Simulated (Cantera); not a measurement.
What does this Cantera script print?

```python
import numpy as np
import cantera as ct

gas = ct.Solution("gri30.yaml")


def delay(T, t_max=10):
    gas.TPX = T, 3500000, {'C2H4': 1, 'O2': 5.08, 'N2': 19.1}
    reactor = ct.IdealGasConstPressureReactor(gas, clone=False)
    net = ct.ReactorNet([reactor])
    net.rtol, net.atol = 1e-8, 1e-16
    while net.time < t_max:
        t_old, T_old = net.time, reactor.T
        net.step()
        if reactor.T > T + 400:  # ignition: a rise of 400 K
            return t_old + (T + 400 - T_old) / (reactor.T - T_old) * (net.time - t_old)
    return np.nan


taus = []
for T in [1175, 1250, 1325, 1400, 1475]:
    taus.append(delay(T))
    print(f"T0 = {T:6g} K   tau = {taus[-1]:.4e} s")

# d ln(tau) / d ln(k), from doubling and halving each rate constant
T, sens = 1400, []
for i in range(gas.n_reactions):
    gas.set_multiplier(2.0, i)
    up = delay(T)
    gas.set_multiplier(0.5, i)
    down = delay(T)
    gas.set_multiplier(1.0, i)
    sens.append((np.log(up / down) / np.log(4.0), gas.reaction(i).equation))
sens.sort(key=lambda x: -abs(x[0]))
print(f"sensitivities at {T} K")
for s, eq in sens[:10]:
    print(f"{s:8.3f}  {eq}")
```

Result:

```
T0 =   1175 K   tau = 1.6928e-03 s
T0 =   1250 K   tau = 4.1533e-04 s
T0 =   1325 K   tau = 1.0150e-04 s
T0 =   1400 K   tau = 2.7817e-05 s
T0 =   1475 K   tau = 8.6692e-06 s
sensitivities at 1400 K
  -1.154  H + O2 <=> O + OH
  -0.847  C2H3 + O2 <=> CH2CHO + O
   0.732  C2H3 + O2 <=> CH2O + HCO
   0.656  H + O2 + N2 <=> HO2 + N2
  -0.395  C2H4 + O <=> CH2CHO + H
   0.377  C2H4 + O <=> CH3 + HCO
  -0.237  C2H4 + H <=> C2H3 + H2
  -0.200  C2H4 + CH3 <=> C2H3 + CH4
   0.185  C2H4 + H (+M) <=> C2H5 (+M)
  -0.169  HCO + M <=> CO + H + M
```

Computed with Cantera and GRI-Mech 3.0 (53 species, 325 reactions). GRI-Mech 3.0 was tuned for natural gas; its chemistry of ethylene as a main component is partial and can be far from experiment. The pressure lies above the range GRI-Mech 3.0 was tuned for (to about 10 atm).
